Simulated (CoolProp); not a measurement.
The fluid at 298.15 K and 15.1 MPa (liquid) is heated at constant pressure to 359.2 K. The same conditions are run with several fluids, on thermodynamics alone (safety and materials aside).

Computed with CoolProp (reference Helmholtz-energy equation of state of each fluid (ethane: Bücker 2006; chlorine: Thol 2021; 1-butene: Lemmon 2005; R227EA: Lemmon 2016; dodecamethylpentasiloxane (MD3M): Thol 2019)).

Rank ethane, chlorine, 1-butene, R227EA, dodecamethylpentasiloxane (MD3M) by heat (kJ/kg), highest first.

ethane (209), 1-butene (143), dodecamethylpentasiloxane (MD3M) (108), R227EA (71.0), chlorine (59.8)

| fluid | final phase | final density (kg/m³) |
|---|---|---|
| ethane | supercritical | 286 |
| chlorine | liquid | 1250 |
| 1-butene | liquid | 545 |
| R227EA | liquid | 1270 |
| dodecamethylpentasiloxane (MD3M) | liquid | 836 |
